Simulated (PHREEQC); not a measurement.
PHREEQC input (ion-association model, phreeqc.dat):

```
SOLUTION 1
  temp 20
  units mmol/kgw
  pH 7 charge
  Ba 1.3
END
```

Output (species under 1e-12 mol/kgw left out):

```
Initial solution 1.

-----------------------------Solution composition------------------------------

	Elements           Molality       Moles

	Ba                1.300e-03   1.300e-03

----------------------------Description of solution----------------------------

                                       pH  =  11.548      Charge balance
                                       pe  =   4.000
    Specific Conductance (µS/cm,  20°C)  = 567
                        Density (g/cm³)  =   0.99845
                               Volume (L)  =   1.00177
                        Activity of water  =   1.000
                 Ionic strength (mol/kgw)  =   3.875e-03
                       Mass of water (kg)  =   1.000e+00
                 Total alkalinity (eq/kg)  =   2.600e-03
                       Temperature (°C)  =  20.00
                  Electrical balance (eq)  =   1.735e-18
 Percent error, 100*(Cat-|An|)/(Cat+|An|)  =   0.00
                               Iterations  =   8
                                  Total H  = 1.110150e+02
                                  Total O  = 5.550882e+01

----------------------------Distribution of species----------------------------

                                               Log       Log       Log    mole V
   Species          Molality    Activity  Molality  Activity     Gamma  cm³/mol

   OH-             2.587e-03   2.418e-03    -2.587    -2.617    -0.029     -4.30
   H+              3.010e-12   2.831e-12   -11.521   -11.548    -0.027      0.00
   H2O             5.551e+01   9.999e-01     1.744    -0.000     0.000     18.05
Ba            1.300e-03
   Ba+2            1.287e-03   9.860e-04    -2.890    -3.006    -0.116    -12.95
   BaOH+           1.260e-05   1.180e-05    -4.899    -4.928    -0.029     (0)

------------------------------Saturation indices-------------------------------

  Phase               SI** log IAP   log K(293 K,   1 atm)

  H2(g)           -31.14    -34.22   -3.09  H2
  H2O(g)           -1.63     -0.00    1.63  H2O
  O2(g)           -22.72    -25.57   -2.85  O2

**For a gas, SI = log10(fugacity). Fugacity = pressure * phi / 1 atm.
  For ideal gases, phi = 1.
```

Precipitation was switched off in this run. Rows of some solids may be left out of the saturation table. The pe isn't typed and stays at its default of 4, so the indices of metals, sulfur and redox gases mean little.
